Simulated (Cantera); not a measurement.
What does this Cantera script print?

```python
import numpy as np
import cantera as ct

gas_names = [...]  # 105 gases of nasa_gas.yaml made of C, H, N, Si
cond_names = """
    C(gr) C6H6(L) C7H8(L) C8H18(L),n-octa Si(cr) Si(L) SiC(b) Si3N4(a)
""".split()


# ... load() reads the species with a 1 bar reference pressure and builds the phases ...
atoms = {
    'Si3N4': {'Si': 3, 'N': 4},
    'C': {'C': 1},
    'H2': {'H': 2},
}
top_T = {'C(gr)': 4500, 'SiC(b)': 3050, 'Si3N4(a)': 2400}  # K; cautious upper limits of use, not melting points


# ... equilibrate(T, P, feed) seeds the gas with the atoms and calls Mixture.equilibrate('TP', solver="vcs", rtol=1e-11, max_steps=5000) ...
results = []
P = 1.6  # Pa
for T in [1850, 1950, 2050, 2150, 2250, 2350, 2450, 2550, 2650, 2750]:
    for m in [0.0084, 0.013, 0.021, 0.033, 0.053, 0.083, 0.13, 0.21, 0.33, 0.52]:
        feed = {'Si3N4': 1, 'C': m, 'H2': 3}  # mol
        mix = equilibrate(T, P, feed)
        results.append((T, P, feed, dict(zip(mix.species_names, mix.species_moles))))

for T, P, feed, n in results:
    print(f"{T:7g} {feed['C']:10.4g}  " + (" + ".join(c for c in cond_names if n.get(c, 0) > 1e-12) or "gas only"))
```

It prints:

```
   1850     0.0084  gas only
   1850      0.013  gas only
   1850      0.021  gas only
   1850      0.033  gas only
   1850      0.053  SiC(b)
   1850      0.083  SiC(b)
   1850       0.13  SiC(b)
   1850       0.21  SiC(b)
   1850       0.33  SiC(b)
   1850       0.52  SiC(b)
   1950     0.0084  gas only
   1950      0.013  gas only
   1950      0.021  gas only
   1950      0.033  gas only
   1950      0.053  gas only
   1950      0.083  SiC(b)
   1950       0.13  SiC(b)
   1950       0.21  SiC(b)
   1950       0.33  SiC(b)
   1950       0.52  SiC(b)
   2050     0.0084  gas only
   2050      0.013  gas only
   2050      0.021  gas only
   2050      0.033  gas only
   2050      0.053  gas only
   2050      0.083  gas only
   2050       0.13  gas only
   2050       0.21  gas only
   2050       0.33  gas only
   2050       0.52  C(gr)
   2150     0.0084  gas only
   2150      0.013  gas only
   2150      0.021  gas only
   2150      0.033  gas only
   2150      0.053  gas only
   2150      0.083  gas only
   2150       0.13  gas only
   2150       0.21  gas only
   2150       0.33  gas only
   2150       0.52  C(gr)
   2250     0.0084  gas only
   2250      0.013  gas only
   2250      0.021  gas only
   2250      0.033  gas only
   2250      0.053  gas only
   2250      0.083  gas only
   2250       0.13  gas only
   2250       0.21  gas only
   2250       0.33  gas only
   2250       0.52  gas only
   2350     0.0084  gas only
   2350      0.013  gas only
   2350      0.021  gas only
   2350      0.033  gas only
   2350      0.053  gas only
   2350      0.083  gas only
   2350       0.13  gas only
   2350       0.21  gas only
   2350       0.33  gas only
   2350       0.52  gas only
   2450     0.0084  gas only
   2450      0.013  gas only
   2450      0.021  gas only
   2450      0.033  gas only
   2450      0.053  gas only
   2450      0.083  gas only
   2450       0.13  gas only
   2450       0.21  gas only
   2450       0.33  gas only
   2450       0.52  gas only
   2550     0.0084  gas only
   2550      0.013  gas only
   2550      0.021  gas only
   2550      0.033  gas only
   2550      0.053  gas only
   2550      0.083  gas only
   2550       0.13  gas only
   2550       0.21  gas only
   2550       0.33  gas only
   2550       0.52  gas only
   2650     0.0084  gas only
   2650      0.013  gas only
   2650      0.021  gas only
   2650      0.033  gas only
   2650      0.053  gas only
   2650      0.083  gas only
   2650       0.13  gas only
   2650       0.21  gas only
   2650       0.33  gas only
   2650       0.52  gas only
   2750     0.0084  gas only
   2750      0.013  gas only
   2750      0.021  gas only
   2750      0.033  gas only
   2750      0.053  gas only
   2750      0.083  gas only
   2750       0.13  gas only
   2750       0.21  gas only
   2750       0.33  gas only
   2750       0.52  gas only
```

Method: chemical equilibrium by Gibbs-energy minimisation in Cantera with the NASA 1993 tables (ideal gas, pure condensed phases).
